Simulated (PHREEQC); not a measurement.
Part of a PHREEQC output (ion-association model, wateq4f.dat) (species under 1e-09 mol/kgw left out):

```
Initial solution 1.

-----------------------------Solution composition------------------------------

	Elements           Molality       Moles

	Na                2.300e-01   2.300e-01
	P                 2.300e-01   2.300e-01
	S(6)              3.200e-03   3.200e-03

----------------------------Description of solution----------------------------

                                       pH  =   3.606      Charge balance
                                       pe  =   4.000
                        Activity of water  =   0.992
                 Ionic strength (mol/kgw)  =   2.321e-01
                       Mass of water (kg)  =   1.000e+00
                 Total alkalinity (eq/kg)  =  -6.400e-03
                       Temperature (°C)  =  33.00
                  Electrical balance (eq)  =  -8.731e-13
 Percent error, 100*(Cat-|An|)/(Cat+|An|)  =  -0.00
                               Iterations  =  10
                                  Total H  = 1.114788e+02
                                  Total O  = 5.643902e+01

----------------------------Distribution of species----------------------------

                                               Log       Log       Log    mole V
   Species          Molality    Activity  Molality  Activity     Gamma  cm³/mol

   H+              3.139e-04   2.479e-04    -3.503    -3.606    -0.103      0.00
   H2O             5.551e+01   9.921e-01     1.744    -0.003     0.000     18.11
Na            2.300e-01
   Na+             2.292e-01   1.680e-01    -0.640    -0.775    -0.135     (0)
   NaSO4-          7.841e-04   5.758e-04    -3.106    -3.240    -0.134     (0)
   NaHPO4-         1.916e-05   1.407e-05    -4.718    -4.852    -0.134     (0)
P             2.300e-01
   H2PO4-          2.236e-01   1.642e-01    -0.651    -0.785    -0.134     (0)
   H3PO4           6.233e-03   6.575e-03    -2.205    -2.182     0.023     (0)
   HPO4-2          1.544e-04   4.296e-05    -3.811    -4.367    -0.556     (0)
   NaHPO4-         1.916e-05   1.407e-05    -4.718    -4.852    -0.134     (0)
S(6)          3.200e-03
   SO4-2           2.390e-03   6.509e-04    -2.622    -3.186    -0.565     (0)
   NaSO4-          7.841e-04   5.758e-04    -3.106    -3.240    -0.134     (0)
   HSO4-           2.625e-05   1.878e-05    -4.581    -4.726    -0.145     (0)

------------------------------Saturation indices-------------------------------

  Phase               SI** log IAP   log K(306 K,   1 atm)

  H2(g)           -15.21    -18.40   -3.18  H2
  H2O(g)           -1.31     -0.00    1.31  H2O
  Mirabilite       -4.02     -4.77   -0.75  Na2SO4:10H2O
  O2(g)           -50.14    -53.08   -2.95  O2
  Thenardite       -4.55     -4.74   -0.19  Na2SO4

**For a gas, SI = log10(fugacity). Fugacity = pressure * phi / 1 atm.
  For ideal gases, phi = 1.
```

What share of the S does its main species hold, and what mean charge does dissolved S carry?

SO4-2 holds 75 % of the S; over all its species the charge per S is -1.75.

Precipitation was switched off in this run. Species that the database lacks are ignored. H3PO4, which wateq4f.dat lacks, is added to it with the constant of phreeqc.dat. Rows of some solids may be left out of the saturation table. The pe isn't typed and stays at its default of 4, so the indices of metals, sulfur and redox gases mean little. Solids whose constants lack an enthalpy keep their 25 °C log K in the table.
